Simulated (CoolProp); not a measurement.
The fluid at 293.15 K and 0.165 MPa (liquid) is heated at constant pressure to 306.5 K. The same conditions are run with several fluids, on thermodynamics alone (safety and materials aside).

Computed with CoolProp (reference Helmholtz-energy equation of state of each fluid (cyclohexane: Zhou 2014; acetone: Lemmon 2006; the fluoroketone C6F12O (FK-5-1-12): McLinden 2015; ethylbenzene: Zhou 2012; R141b: Lemmon 2006)).

Problem. Rank cyclohexane, acetone, the fluoroketone C6F12O (FK-5-1-12), ethylbenzene, R141b by heat (kJ/kg), highest first.

Solution. acetone (28.7), cyclohexane (24.9), ethylbenzene (23.4), R141b (15.4), the fluoroketone C6F12O (FK-5-1-12) (14.7)

| fluid | final density (kg/m³) |
|---|---|
| cyclohexane | 766 |
| acetone | 775 |
| the fluoroketone C6F12O (FK-5-1-12) | 1580 |
| ethylbenzene | 855 |
| R141b | 1220 |
